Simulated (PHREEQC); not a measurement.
# Buffer (model solution)

A solution holds 0.0012 mol/kgw KH2PO4, 0.00029 mol/kgw K2HPO4 and 0.018 mol/kgw KCl, at 85 °C. It is in equilibrium with CO2 at log p = -3.4 (atm). Otherwise closed; pH follows from the charge balance.

All values are PHREEQC results (ion-association model, wateq4f.dat), not measurements.

Each row changes one thing in this solution. This is a speciation only: nothing precipitates in the calculation.

```tsv
case	pH	ionic strength (mol/kgw)	H2PO4- (mol/kgw)	HPO4-2 (mol/kgw)	KHPO4- (mol/kgw)	HCO3- (mol/kgw)
as made	6.25	0.0200	0.00120	0.000280	5.81e-6	4.35e-6
diluted 5-fold with water	6.32	0.00401	0.000245	5.28e-5	3.00e-7	4.72e-6
KH2PO4 from 0.0012 to 0.00012 mol/kgw	7.10	(withheld)	0.000155	0.000250	4.98e-6	3.05e-5
KCl replaced by KHCO3 at the same molality	9.54	0.0248	(withheld)	(withheld)	(withheld)	(withheld)
KH2PO4 from 0.0012 to 0.0006 mol/kgw	6.54	0.0194	0.000609	0.000275	5.58e-6	8.49e-6
KH2PO4 left out	7.39	0.0188	6.87e-5	0.000217	4.30e-6	5.97e-5
```

Problem. Complete the blanks.

Solution. 
- KH2PO4 from 0.0012 to 0.00012 mol/kgw, ionic strength (mol/kgw): 0.0190
- KCl replaced by KHCO3 at the same molality, H2PO4- (mol/kgw): 3.10e-6
- KCl replaced by KHCO3 at the same molality, HPO4-2 (mol/kgw): 0.00145
- KCl replaced by KHCO3 at the same molality, KHPO4- (mol/kgw): 2.83e-5
- KCl replaced by KHCO3 at the same molality, HCO3- (mol/kgw): 0.00848

Species that the database lacks are ignored. H3PO4, which wateq4f.dat lacks, is added to it with the constant of phreeqc.dat. Away from 25 °C the constants follow the database's enthalpies or fits; those with neither stay at their 25 °C values.
